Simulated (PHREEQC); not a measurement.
0.75 g of hydrous ferric oxide (600 m²/g; 0.2 weak and 0.005 strong sites per Fe, Dzombak-Morel constants, diffuse double layer) in 1 kg of water with 0.005 mol/kgw of an inert sodium salt and 0.88 mmol/kgw CuSO4, 2.6 mmol/kgw Na2HAsO4 and 0.026 mmol/kgw PbCl2, at 25 °C; the pH is set by adding NaOH or the inert anion's acid. Oxygen is held at 0.21 atm. No CO2 enters from the air. Nothing may precipitate in this run.

The numbers come from PHREEQC with the ion-association model, wateq4f.dat.

| pH | S sorbed (%) | Cu sorbed (%) | As sorbed (%) | Pb sorbed (%) |
|---|---|---|---|---|
| 4 | 0.0 | 2.2 | 64.5 | 53.0 |
| 4.38 | 0.0 | 2.9 | ? | 59.4 |
| 5.12 | 0.0 | 7.4 | ? | 62.2 |
| 5.5 | 0.0 | 20.7 | 58.1 | 66.3 |
| 5.88 | 0.0 | 43.5 | 50.6 | ? |
| 6.62 | 0.0 | 81.2 | 37.9 | 92.0 |
| 7 | 0.0 | 90.7 | ? | 97.6 |
| 7.38 | 0.0 | 96.3 | 32.7 | 99.7 |
| 8.12 | 0.0 | ? | ? | 100.0 |
| 8.5 | 0.0 | 99.8 | 27.5 | 100.0 |
| 8.88 | 0.0 | 99.9 | 23.6 | 100.0 |
| 9.62 | 0.0 | 99.9 | 17.6 | 100.0 |
| 10 | 0.0 | 99.8 | 16.5 | 100.0 |

**Question.** Some entries are withheld; supply them.

**Answer.** 
- 4.38, As sorbed (%): 64.3
- 5.12, As sorbed (%): 62.5
- 5.88, Pb sorbed (%): 74.4
- 7, As sorbed (%): 34.7
- 8.12, Cu sorbed (%): 99.6
- 8.12, As sorbed (%): 30.2

Along this series the solution becomes supersaturated in solids that the run did not let form, among them Cu(OH)2, Brochantite, Antlerite, Pb3(AsO4)2, Cu3(AsO4)2:6w. Species that the database lacks are ignored. The database has no arsenate complexes of Pb, Cu. The database's constant for dissolved Cu(OH)2 is higher than later reviews accept.
